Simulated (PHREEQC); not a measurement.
PHREEQC input (ion-association model, wateq4f.dat):

```
SOLUTION 1
  temp 58
  units mmol/kgw
  pH 7 charge
  Se(4) 28
  Na 86
  C(4) 30
END
```

Output (species under 1e-10 mol/kgw left out):

```
Initial solution 1.

-----------------------------Solution composition------------------------------

	Elements           Molality       Moles

	C(4)              3.000e-02   3.000e-02
	Na                8.600e-02   8.600e-02
	Se(4)             2.800e-02   2.800e-02

----------------------------Description of solution----------------------------

                                       pH  =   8.706      Charge balance
                                       pe  =   4.000
                        Activity of water  =   0.998
                 Ionic strength (mol/kgw)  =   1.047e-01
                       Mass of water (kg)  =   1.000e+00
                 Total alkalinity (eq/kg)  =   3.000e-02
                       Total CO2 (mol/kg)  =   3.000e-02
                       Temperature (°C)  =  58.00
                  Electrical balance (eq)  =   4.025e-16
 Percent error, 100*(Cat-|An|)/(Cat+|An|)  =   0.00
                               Iterations  =   8
                                  Total H  = 1.110424e+02
                                  Total O  = 5.568021e+01

----------------------------Distribution of species----------------------------

                                               Log       Log       Log    mole V
   Species          Molality    Activity  Molality  Activity     Gamma  cm³/mol

   OH-             5.665e-05   4.222e-05    -4.247    -4.374    -0.128     (0)
   H+              2.419e-09   1.970e-09    -8.616    -8.706    -0.089      0.00
   H2O             5.551e+01   9.976e-01     1.744    -0.001     0.000     18.31
C(4)          3.000e-02
   HCO3-           2.319e-02   1.795e-02    -1.635    -1.746    -0.111     (0)
   NaCO3-          4.333e-03   3.355e-03    -2.363    -2.474    -0.111     (0)
   CO3-2           1.800e-03   6.473e-04    -2.745    -3.189    -0.444     (0)
   NaHCO3          6.131e-04   6.281e-04    -3.212    -3.202     0.010     (0)
   CO2             6.720e-05   6.884e-05    -4.173    -4.162     0.010     (0)
Na            8.600e-02
   Na+             8.105e-02   6.221e-02    -1.091    -1.206    -0.115     (0)
   NaCO3-          4.333e-03   3.355e-03    -2.363    -2.474    -0.111     (0)
   NaHCO3          6.131e-04   6.281e-04    -3.212    -3.202     0.010     (0)
Se(4)         2.800e-02
   SeO3-2          2.188e-02   7.528e-03    -1.660    -2.123    -0.463     (0)
   HSeO3-          6.123e-03   4.689e-03    -2.213    -2.329    -0.116     (0)
   H2SeO3          5.071e-09   5.194e-09    -8.295    -8.284     0.010     (0)

------------------------------Saturation indices-------------------------------

  Phase               SI** log IAP   log K(331 K,   1 atm)

  CO2(g)           -2.39     -4.16   -1.77  CO2
  H2(g)           -25.41    -28.69   -3.28  H2
  H2O(g)           -0.74     -0.00    0.74  H2O
  Nahcolite        -2.68     -2.95   -0.28  NaHCO3
  Natron           -5.45     -5.61   -0.16  Na2CO3:10H2O
  O2(g)           -22.36    -25.41   -3.06  O2
  SeO2            -11.15    -19.53   -8.38  SeO2
  Thermonatrite    -5.52     -5.60   -0.08  Na2CO3:H2O
  Trona            -6.45     -8.56   -2.11  NaHCO3:Na2CO3:2H2O

**For a gas, SI = log10(fugacity). Fugacity = pressure * phi / 1 atm.
  For ideal gases, phi = 1.
```

This is a speciation only: nothing precipitates in the calculation. Away from 25 °C the constants follow the database's enthalpies or fits; those with neither stay at their 25 °C values. Rows of some solids may be left out of the saturation table. The pe isn't typed and stays at its default of 4, so the indices of metals, sulfur and redox gases mean little. Solids whose constants lack an enthalpy keep their 25 °C log K in the table.
